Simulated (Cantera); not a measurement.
A perfectly stirred reactor is fed with C2H6 : O2 : N2 = 0.01 : 0.02 : 1 (molar parts), at 1.00 bar; it is held at 1223 K, and followed from long to short residence time.

Computed with Cantera and GRI-Mech 3.0 (53 species, 325 reactions). The temperature is held fixed by assumption; the heat of reaction is taken as removed at once.

**Question.** Predict: x(C2H6) at τ = 4.50 s; x(O2) at τ = 4.50 s; x(NO) at τ = 4.50 s; x(CH2CO) at τ = 4.50 s; x(C2H6) at τ = 0.130 s; x(O2) at τ = 0.130 s; x(NO) at τ = 0.130 s; x(CH2CO) at τ = 0.130 s; x(HCO) at τ = 0.130 s.

**Answer.** 
```json
{
 "x(C2H6) at τ = 4.50 s": "2.78e-5",
 "x(O2) at τ = 4.50 s": "0.000407",
 "x(NO) at τ = 4.50 s": "2.18e-9",
 "x(CH2CO) at τ = 4.50 s": "1.45e-5",
 "x(C2H6) at τ = 0.130 s": "0.000214",
 "x(O2) at τ = 0.130 s": "0.00265",
 "x(NO) at τ = 0.130 s": "8.34e-9",
 "x(CH2CO) at τ = 0.130 s": "6.37e-5",
 "x(HCO) at τ = 0.130 s": "2.94e-8"
}
```
